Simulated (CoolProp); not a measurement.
A single-stage vapour-compression cycle with the fluid: evaporating at 263.15 K (dew point), condensing at 304.15 K (bubble point), superheat 0 K, subcooling 0 K, compressor efficiency 0.65, no pressure losses. The same conditions are run with several fluids, on thermodynamics alone (safety and materials aside).

Computed with CoolProp (reference Helmholtz-energy equation of state of each fluid (sulfur dioxide: Gao 2016; R1234yf: Lemmon 2022; R152A: Outcalt 1996; CH2F2 (R32): Tillner-Roth 1997; R227EA: Lemmon 2016; hydrogen sulfide: Lemmon 2006)).

```json
[
 {"fluid": "sulfur dioxide", "cooling COP": "3.58", "pressure ratio": "?", "discharge temperature (K)": "409.3", "refrigerating effect (kJ/kg)": "333", "volumetric capacity (kJ/m³)": "1020"},
 {"fluid": "R1234yf", "cooling COP": "3.24", "pressure ratio": "3.63", "discharge temperature (K)": "313.2", "refrigerating effect (kJ/kg)": "115", "volumetric capacity (kJ/m³)": "1440"},
 {"fluid": "R152A", "cooling COP": "3.53", "pressure ratio": "?", "discharge temperature (K)": "338.2", "refrigerating effect (kJ/kg)": "246", "volumetric capacity (kJ/m³)": "1440"},
 {"fluid": "CH2F2 (R32)", "cooling COP": "3.33", "pressure ratio": "3.39", "discharge temperature (K)": "360.7", "refrigerating effect (kJ/kg)": "256", "volumetric capacity (kJ/m³)": "4060"},
 {"fluid": "R227EA", "cooling COP": "3.14", "pressure ratio": "?", "discharge temperature (K)": "304.3", "refrigerating effect (kJ/kg)": "82.1", "volumetric capacity (kJ/m³)": "897"},
 {"fluid": "hydrogen sulfide", "cooling COP": "3.41", "pressure ratio": "3.06", "discharge temperature (K)": "382.7", "refrigerating effect (kJ/kg)": "?", "volumetric capacity (kJ/m³)": "5100"}
]
```

Question: Fill in the missing entries.

Answer: 
- sulfur dioxide, pressure ratio: 4.71
- R152A, pressure ratio: 3.91
- R227EA, pressure ratio: 4.12
- hydrogen sulfide, refrigerating effect (kJ/kg): 390
